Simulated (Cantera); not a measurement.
A closed system holds: 1 mol CHF₃, 5.9 mol H₂, at 13300 Pa.

Method: chemical equilibrium by Gibbs-energy minimisation in Cantera with the NASA 1993 tables (ideal gas, pure condensed phases). Candidate condensed phases: C, C₆H₆, C₇H₈, C₈H₁₈; 95 gas species. Equilibrium is a limit: real reactors are often held back by kinetics, nucleation or transport. All values below are at 1675 K.

Base state: H₂ 0.620, HF 0.380, H 0.000250, CH₄ 6.17e-5, C₂H₂ (acetylene) 3.60e-5 (mole fractions); condensed: C(graphite).

### Question
What changes in the equilibrium state with this change: H₂ from 5.9 to 0.16 mol?

### Answer
| species | before | after |
|---|---|---|
| HF | 0.380 | 0.758 |
| CF₄ | <1e-9 | 0.241 |
| CF₂ | <1e-9 | 0.000593 |
| H₂ | 0.620 | 5.33e-8 |
| CF₃ | <1e-9 | 0.000119 |
| CH₄ | 6.17e-5 | <1e-9 |
| C(graphite), mol | 0.999 | 0.579 |
Gases not in the tables: C₂F₆ and larger saturated fluorocarbons.
